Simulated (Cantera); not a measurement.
Mixture: C₂H₄ : O₂ : N₂ = 1 : 2.31 : 8.68 (molar parts), at 10.0 bar, adiabatic and at constant pressure. Ignition delay is the time to a rise of 400 K.

Cantera simulation using GRI-Mech 3.0 (53 species, 325 reactions); the numbers are that mechanism's predictions, not measurements. GRI-Mech 3.0 was tuned for natural gas; its chemistry of ethylene as a main component is partial and can be far from experiment.

Task: Predict: delay at 1248 K; delay at 1348 K; delay at 1448 K; delay at 1548 K; delay at 1648 K; apparent activation energy between 1548 and 1648 K.

Result: 
- delay at 1248 K: 0.295 ms
- delay at 1348 K: 36.7 µs
- delay at 1448 K: 8.42 µs
- delay at 1548 K: 3.80 µs
- delay at 1648 K: 2.28 µs
- apparent activation energy between 1548 and 1648 K: 110 kJ/mol
